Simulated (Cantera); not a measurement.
## Adiabatic ignition

An adiabatic, constant-volume homogeneous reactor starts with 7.13 % C2H4, 19.5 % O2, 73.4 % N2, at 1025 K and 2100000 Pa.

Computed with Cantera and GRI-Mech 3.0 (53 species, 325 reactions). GRI-Mech 3.0 was tuned for natural gas; its chemistry of ethylene as a main component is partial and can be far from experiment. The pressure lies above the range GRI-Mech 3.0 was tuned for (to about 10 atm). Above 3000 K some thermodynamic fits are extrapolated.

| t (s) | T (K) | P (bar) | x C2H4 | x O2 | x CH3 | x CO2 | x C2H6 |
|---|---|---|---|---|---|---|---|
| 9.00e-6 | 1025 | 21.0 | 0.0713 | 0.195 | <1e-12 | <1e-12 | <1e-12 |
| 1.84e-5 | 1025 | 21.0 | 0.0713 | 0.195 | <1e-12 | <1e-12 | <1e-12 |
| 3.77e-5 | 1025 | 21.0 | 0.0713 | 0.195 | <1e-12 | <1e-12 | <1e-12 |
| 7.72e-5 | 1025 | 21.0 | 0.0713 | 0.195 | <1e-12 | <1e-12 | <1e-12 |
| 0.000158 | 1025 | 21.0 | 0.0713 | 0.195 | <1e-12 | <1e-12 | <1e-12 |
| 0.000324 | 1025 | 21.0 | 0.0713 | 0.195 | <1e-12 | <1e-12 | <1e-12 |
| 0.000663 | 1025 | 21.0 | 0.0713 | 0.195 | <1e-12 | <1e-12 | <1e-12 |
| 0.00136 | 1025 | 21.0 | 0.0713 | 0.195 | <1e-12 | <1e-12 | <1e-12 |
| 0.00278 | 1025 | 21.0 | 0.0713 | 0.195 | <1e-12 | <1e-12 | <1e-12 |
| 0.00569 | 1025 | 21.0 | 0.0713 | 0.195 | <1e-12 | <1e-12 | <1e-12 |
| 0.0117 | 1025 | 21.0 | 0.0713 | 0.195 | 1.31e-12 | <1e-12 | <1e-12 |
| 0.0239 | 1026 | 21.0 | 0.0712 | 0.195 | 4.77e-7 | 1.57e-8 | 3.17e-8 |
| 0.0488 | 3159 | 67.6 | <1e-12 | 0.00834 | 5.87e-12 | 0.0772 | <1e-12 |
| 0.100 | 3159 | 67.6 | <1e-12 | 0.00834 | 5.87e-12 | 0.0772 | <1e-12 |
x: mole fraction; the columns are a selection and need not sum to one.

| Property | Result |
|---|---|
| time of steepest temperature rise | 24.1 ms |
| temperature at 0.100 s | 3159 K |
| equilibrium temperature | 3159 K |
| x(C2H4) at 0.100 s | <1e-12 (gas-phase equilibrium <1e-12) |
| x(O2) at 0.100 s | 0.00834 (gas-phase equilibrium 0.00834) |
| x(CH3) at 0.100 s | 5.87e-12 (gas-phase equilibrium 7.12e-12) |
